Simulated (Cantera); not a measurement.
Standard-state values (1 bar) from the NASA 1993 polynomials, evaluated with Cantera. Values are per mole of reaction as written; species without (g) are pure solids or liquids, kept so even where they would boil at 1 bar. VO: taken at fixed stoichiometry.

**Question.** Between 1598 and 1898 K, where is each reaction favourable under standard conditions?
- H₂O₂(g) + 2 V₂O₄ = 2 V₂O₅ + H₂(g)
- VO + O(g) = VO₂(g)

**Answer.** 
- H₂O₂(g) + 2 V₂O₄ = 2 V₂O₅ + H₂(g): ΔG° is -76 kJ at 1598 K and -84 kJ at 1898 K; it stays negative (K > 1). ΔH° is -214 kJ and ΔS° -68 J/K at 1898 K.
- VO + O(g) = VO₂(g): ΔG° is -121 kJ at 1598 K and -127 kJ at 1898 K; it stays negative (K > 1). ΔH° is -95 kJ and ΔS° 17 J/K at 1898 K.
